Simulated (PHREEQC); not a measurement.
Predominance of Cu at 40 °C: total Cu 1e-06 mol/kgw, Br 0.0037, F 0.00035, in an inert sodium salt; pH is set by adding NaOH or an inert acid, and the ionic strength runs from 0.11 to 0.57 mol/kgw over the map. No CO2 enters from the air. The second axis is pe, inside the stability field of water, with full redox equilibrium. Solids allowed: Tenorite, CuF2:2H2O, CuMetal, Cuprite, CuBr. Others were left out.  Each point names the form that holds most of the Cu.

The numbers come from PHREEQC with the ion-association model, wateq4f.dat.

Question: Which form predominates at each of these points? (1) pH 3, pe 8 (Eh 0.50 V); (2) pH 7, pe -5.5 (Eh -0.34 V); (3) pH 10, pe -1 (Eh -0.06 V); (4) pH 10, pe -5.5 (Eh -0.34 V); (5) pH 10, pe 5 (Eh 0.31 V); (6) pH 4, pe 5 (Eh 0.31 V); (7) pH 11, pe 5 (Eh 0.31 V).

Answer: (1) Cu+2; (2) CuMetal (solid); (3) Cuprite (solid); (4) CuMetal (solid); (5) Tenorite (solid); (6) Cu+2; (7) Tenorite (solid).

Phases and species missing from the database can't appear, and slow reactions may keep a real system off this map. Away from 25 °C the constants follow the database's enthalpies or fits; those with neither stay at their 25 °C values. Bromine and chlorine redox is not in the database.
